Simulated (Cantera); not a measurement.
A closed system holds: 1 mol C2F6, 0.49 mol HCl, held at 2275 K and 10.0 mbar.

These are equilibrium values from Cantera (NASA tables, ideal gas, pure condensed phases), not measurements of a reactor. The feed counts by its element totals alone. Gases not in the tables: C2F6 and larger saturated fluorocarbons. Kinetics and transport are ignored.

```tsv
species	before	after
CF2	0.326	0.429
CF4	0.158	0.275
F	0.226	0.259
HF	0.138	0.00723
Cl	0.137	0.00721
CF3	0.0117	0.0178
HCl	0.000127	3.06e-7
Cl2	5.43e-5	1.50e-7
ClF	0.000154	9.30e-6
CClF3	7.26e-5	5.78e-6
C2F4	7.05e-6	1.23e-5
C2F2	1.22e-5	1.61e-5
C(graphite), mol	0.224	0.0914
```
Gas species are given as mole fractions.

Q: What was changed between the two runs?
(A) pressure from 10.0 mbar to 1.00 bar
(B) HCl from 0.49 to 0.019 mol
(C) temperature from 2275 K to 1100 K
(D) C2F6 replaced by CHF3

A: B, HCl from 0.49 to 0.019 mol. The tables' values for C2F4 are old estimates; treat these amounts as uncertain
